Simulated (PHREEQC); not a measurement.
PHREEQC input (ion-association model, phreeqc.dat):

```
SOLUTION 1
  temp 85
  units mol/kgw
  pH 7 charge
  Cl 0.065
  S(6) 0.0017
  Mn(2) 0.0017
END
```

Output (species under 1e-10 mol/kgw left out):

```
Initial solution 1.

-----------------------------Solution composition------------------------------

	Elements           Molality       Moles

	Cl                6.500e-02   6.500e-02
	Mn(2)             1.700e-03   1.700e-03
	S(6)              1.700e-03   1.700e-03

----------------------------Description of solution----------------------------

                                       pH  =   1.282      Charge balance
                                       pe  =   4.000
    Specific Conductance (µS/cm,  85°C)  = 61276
                        Density (g/cm³)  =   0.97005
                               Volume (L)  =   1.03358
                        Activity of water  =   0.998
                 Ionic strength (mol/kgw)  =   6.831e-02
                       Mass of water (kg)  =   1.000e+00
                 Total alkalinity (eq/kg)  =  -6.500e-02
                       Temperature (°C)  =  85.00
                  Electrical balance (eq)  =  -9.540e-13
 Percent error, 100*(Cat-|An|)/(Cat+|An|)  =  -0.00
                               Iterations  =   9
                                  Total H  = 1.110774e+02
                                  Total O  = 5.551302e+01

----------------------------Distribution of species----------------------------

                                               Log       Log       Log    mole V
   Species          Molality    Activity  Molality  Activity     Gamma  cm³/mol

   H+              6.345e-02   5.229e-02    -1.198    -1.282    -0.084      0.00
   H2O             5.551e+01   9.978e-01     1.744    -0.001     0.000     18.60
Cl            6.500e-02
   Cl-             6.484e-02   4.997e-02    -1.188    -1.301    -0.113     17.48
   MnCl+           1.592e-04   1.251e-04    -3.798    -3.903    -0.105      0.74
   MnCl2           2.686e-06   2.728e-06    -5.571    -5.564     0.007     46.29
   MnCl3-          4.778e-08   3.754e-08    -7.321    -7.425    -0.105     40.21
Mn(2)         1.700e-03
   Mn+2            1.524e-03   6.145e-04    -2.817    -3.211    -0.394    -19.41
   MnCl+           1.592e-04   1.251e-04    -3.798    -3.903    -0.105      0.74
   MnSO4           1.404e-05   1.427e-05    -4.852    -4.846     0.007      8.27
   MnCl2           2.686e-06   2.728e-06    -5.571    -5.564     0.007     46.29
   MnCl3-          4.778e-08   3.754e-08    -7.321    -7.425    -0.105     40.21
S(6)          1.700e-03
   HSO4-           1.553e-03   1.211e-03    -2.809    -2.917    -0.108     41.55
   SO4-2           1.329e-04   5.035e-05    -3.877    -4.298    -0.421     16.08
   MnSO4           1.404e-05   1.427e-05    -4.852    -4.846     0.007      8.27

------------------------------Saturation indices-------------------------------

  Phase               SI** log IAP   log K(358 K,   1 atm)

  H2(g)           -10.81    -13.93   -3.12  H2
  H2O(g)           -0.25     -0.00    0.25  H2O
  Hausmannite     -40.06      8.61   48.67  Mn3O4
  Manganite       -20.71      4.63   25.34  MnOOH
  O2(g)           -45.29    -48.40   -3.11  O2
  Pyrochroite     -15.85     -0.65   15.20  Mn(OH)2
  Pyrolusite      -23.47      9.91   33.38  MnO2:H2O

**For a gas, SI = log10(fugacity). Fugacity = pressure * phi / 1 atm.
  For ideal gases, phi = 1.
```

Precipitation was switched off in this run. At this temperature some constants are extrapolated from 25 °C, and those without enthalpy data are left unchanged. Rows of some solids may be left out of the saturation table. The pe isn't typed and stays at its default of 4, so the indices of metals, sulfur and redox gases mean little. Solids whose constants lack an enthalpy keep their 25 °C log K in the table.
